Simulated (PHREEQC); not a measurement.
Predominance of Cd at 25 °C: total Cd 0.0003 mol/kgw, in an inert sodium salt; pH is set by adding NaOH or an inert acid, and the ionic strength runs from 0.10 to 0.53 mol/kgw over the map. No CO2 enters from the air. The second axis is log10 of total C(4) in mol/kgw; Cd is present as Cd, under 0.21 atm of O2. Solids allowed: Cd(OH)2, Otavite. Others were left out.  Each point names the form that holds most of the Cd.

Equilibrium calculation in PHREEQC: ion-association model, wateq4f.dat.

Which form predominates at each of these points? (1) pH 7.5, log total C(4) -2.33; (2) pH 5, log total C(4) -3.67; (3) pH 2.5, log total C(4) -3; (4) pH 7.5, log total C(4) -1.67.

(1) Otavite (solid); (2) Cd+2; (3) Cd+2; (4) Otavite (solid).

Phases and species missing from the database can't appear, and slow reactions may keep a real system off this map.
